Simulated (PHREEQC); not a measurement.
PHREEQC input (ion-association model, wateq4f.dat):

```
SOLUTION 1
  temp 25
  units mol/kgw
  pH 7 charge
  S(6) 0.100528
  Fe(2) 0.1
  C(4) 0.0012
  Na 0.002256
END
```

Output (species under 1e-10 mol/kgw left out):

```
Initial solution 1.

-----------------------------Solution composition------------------------------

	Elements           Molality       Moles

	C(4)              1.200e-03   1.200e-03
	Fe(2)             1.000e-01   1.000e-01
	Na                2.256e-03   2.256e-03
	S(6)              1.005e-01   1.005e-01

----------------------------Description of solution----------------------------

                                       pH  =   6.846      Charge balance
                                       pe  =   4.000
                        Activity of water  =   0.997
                 Ionic strength (mol/kgw)  =   2.200e-01
                       Mass of water (kg)  =   1.000e+00
                 Total alkalinity (eq/kg)  =   1.200e-03
                       Total CO2 (mol/kg)  =   1.200e-03
                       Temperature (°C)  =  25.00
                  Electrical balance (eq)  =   9.308e-13
 Percent error, 100*(Cat-|An|)/(Cat+|An|)  =   0.00
                               Iterations  =   7
                                  Total H  = 1.110136e+02
                                  Total O  = 5.591189e+01

----------------------------Distribution of species----------------------------

                                               Log       Log       Log    mole V
   Species          Molality    Activity  Molality  Activity     Gamma  cm³/mol

   H+              1.797e-07   1.427e-07    -6.745    -6.846    -0.100      0.00
   OH-             1.001e-07   6.998e-08    -7.000    -7.155    -0.155     (0)
   H2O             5.551e+01   9.973e-01     1.744    -0.001     0.000     18.07
C(4)          1.200e-03
   FeHCO3+         6.771e-04   5.029e-04    -3.169    -3.299    -0.129     (0)
   HCO3-           3.952e-04   2.926e-04    -3.403    -3.534    -0.131     (0)
   CO2             8.945e-05   9.410e-05    -4.048    -4.026     0.022     (0)
   FeCO3           3.770e-05   3.966e-05    -4.424    -4.402     0.022     (0)
   CO3-2           3.202e-07   9.618e-08    -6.495    -7.017    -0.522     (0)
   NaHCO3          2.418e-07   2.544e-07    -6.617    -6.595     0.022     (0)
   NaCO3-          3.740e-09   2.769e-09    -8.427    -8.558    -0.131     (0)
Fe(2)         1.000e-01
   Fe+2            5.401e-02   1.719e-02    -1.268    -1.765    -0.497     (0)
   FeSO4           4.523e-02   4.758e-02    -1.345    -1.323     0.022     (0)
   FeHCO3+         6.771e-04   5.029e-04    -3.169    -3.299    -0.129     (0)
   FeOH+           5.186e-05   3.800e-05    -4.285    -4.420    -0.135     (0)
   FeCO3           3.770e-05   3.966e-05    -4.424    -4.402     0.022     (0)
   FeHSO4+         6.007e-08   4.462e-08    -7.221    -7.351    -0.129     (0)
   Fe(OH)2         2.149e-09   2.261e-09    -8.668    -8.646     0.022     (0)
Na            2.256e-03
   Na+             2.093e-03   1.546e-03    -2.679    -2.811    -0.132     (0)
   NaSO4-          1.629e-04   1.206e-04    -3.788    -3.919    -0.131     (0)
   NaHCO3          2.418e-07   2.544e-07    -6.617    -6.595     0.022     (0)
   NaCO3-          3.740e-09   2.769e-09    -8.427    -8.558    -0.131     (0)
S(6)          1.005e-01
   SO4-2           5.514e-02   1.557e-02    -1.259    -1.808    -0.549     (0)
   FeSO4           4.523e-02   4.758e-02    -1.345    -1.323     0.022     (0)
   NaSO4-          1.629e-04   1.206e-04    -3.788    -3.919    -0.131     (0)
   HSO4-           2.989e-07   2.159e-07    -6.524    -6.666    -0.141     (0)
   FeHSO4+         6.007e-08   4.462e-08    -7.221    -7.351    -0.129     (0)

------------------------------Saturation indices-------------------------------

  Phase               SI** log IAP   log K(298 K,   1 atm)

  CO2(g)           -2.56     -4.03   -1.47  CO2
  H2(g)           -21.69    -24.84   -3.15  H2
  H2O(g)           -1.51     -0.00    1.51  H2O
  Melanterite      -1.37     -3.58   -2.21  FeSO4:7H2O
  Mirabilite       -6.33     -7.44   -1.11  Na2SO4:10H2O
  Nahcolite        -5.80     -6.34   -0.55  NaHCO3
  Natron          -11.34    -12.65   -1.31  Na2CO3:10H2O
  O2(g)           -39.81    -42.70   -2.89  O2
  Siderite          2.11     -8.78  -10.89  FeCO3
  Siderite(d)(3)    1.67     -8.78  -10.45  FeCO3
  Thenardite       -7.25     -7.43   -0.18  Na2SO4
  Thermonatrite   -12.76    -12.64    0.12  Na2CO3:H2O
  Trona           -18.19    -18.99   -0.80  NaHCO3:Na2CO3:2H2O

**For a gas, SI = log10(fugacity). Fugacity = pressure * phi / 1 atm.
  For ideal gases, phi = 1.
```

This is a speciation only: nothing precipitates in the calculation. The solution is supersaturated, for example in Siderite, so a real one may precipitate; this is no full list. Complexes and solids missing from the database can't appear. Rows of some solids may be left out of the saturation table. The pe isn't typed and stays at its default of 4, so the indices of metals, sulfur and redox gases mean little.
